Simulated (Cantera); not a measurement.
Cantera run, input and output.

```python
import numpy as np
import cantera as ct

gas = ct.Solution("gri30.yaml")
gas.TPX = 673, 101325, {'C2H6': 1, 'O2': 2.33, 'N2': 7.23}
flame = ct.FreeFlame(gas, width=0.04)
flame.set_refine_criteria(ratio=3, slope=0.08, curve=0.16)
flame.transport_model = "mixture-averaged"
flame.solve(loglevel=0, auto=True)
z, T = flame.grid, flame.T
thick = (T[-1] - T[0]) / np.gradient(T, z).max()
show = ['C2H6', 'O2', 'CH3', 'H2O', 'H2', 'C2H']
print(f"laminar burning velocity  {flame.velocity[0] * 100:.3f} cm/s")
print(f"burnt temperature         {T[-1]:.1f} K")
print(f"thermal thickness         {thick * 1e3:.4f} mm")
print(f"grid points               {len(z)}")
z0 = z[flame.heat_release_rate.argmax()]
print(f"{'z/mm':>9s}{'T/K':>9s}{'u/(m/s)':>9s}" + "".join(f"{s:>11s}" for s in show))
rows = []
for k in (-3, -2, -1.5, -1, -0.5, -0.25, 0, 0.25, 0.5, 1, 2, 4, 8):
    zz = z0 + k * thick
    rows.append([k * thick, np.interp(zz, z, T), np.interp(zz, z, flame.velocity),
                 *(np.interp(zz, z, flame.X[gas.species_index(s)]) for s in show)])
    print(f"{rows[-1][0] * 1e3:9.3f}{rows[-1][1]:9.1f}{rows[-1][2]:9.3f}" + "".join(f"{x:11.3e}" for x in rows[-1][3:]))
```

Result:

```
laminar burning velocity  148.013 cm/s
burnt temperature         2365.9 K
thermal thickness         0.3007 mm
grid points               148
     z/mm      T/K  u/(m/s)       C2H6         O2        CH3        H2O         H2        C2H
   -0.902    673.1    1.485  9.438e-02  2.198e-01  8.127e-10  5.123e-05  3.590e-03  1.132e-24
   -0.601    675.0    1.499  9.379e-02  2.183e-01  1.212e-08  5.117e-04  9.784e-03  3.051e-21
   -0.451    684.5    1.532  9.285e-02  2.156e-01  9.166e-08  2.252e-03  1.740e-02  9.988e-19
   -0.301    756.4    1.724  8.877e-02  2.053e-01  3.562e-06  1.222e-02  3.197e-02  1.317e-14
   -0.150   1178.8    2.821  5.817e-02  1.550e-01  8.724e-04  5.899e-02  5.544e-02  2.501e-09
   -0.075   1585.2    3.949  2.135e-02  1.027e-01  5.040e-03  1.015e-01  6.758e-02  3.958e-07
    0.000   1949.0    5.003  1.345e-03  5.034e-02  5.608e-03  1.398e-01  7.305e-02  9.126e-06
    0.075   2153.4    5.574  1.255e-05  2.005e-02  2.169e-03  1.599e-01  7.210e-02  1.774e-05
    0.150   2237.2    5.794  2.604e-07  7.562e-03  7.250e-04  1.664e-01  7.127e-02  1.051e-05
    0.301   2282.2    5.897  2.123e-09  1.361e-03  8.144e-05  1.669e-01  7.226e-02  1.752e-06
    0.601   2298.0    5.923  1.599e-12  3.844e-04  2.232e-06  1.649e-01  7.405e-02  5.612e-08
    1.203   2311.1    5.950  4.134e-17  2.846e-04  9.206e-09  1.650e-01  7.474e-02  2.257e-10
    2.405   2327.6    5.985  2.292e-20  2.009e-04  1.795e-11  1.662e-01  7.506e-02  3.674e-13
```

Cantera simulation using GRI-Mech 3.0 (53 species, 325 reactions); the numbers are that mechanism's predictions, not measurements. Burning velocities carry a grid error of a few per cent, more on coarse grids.
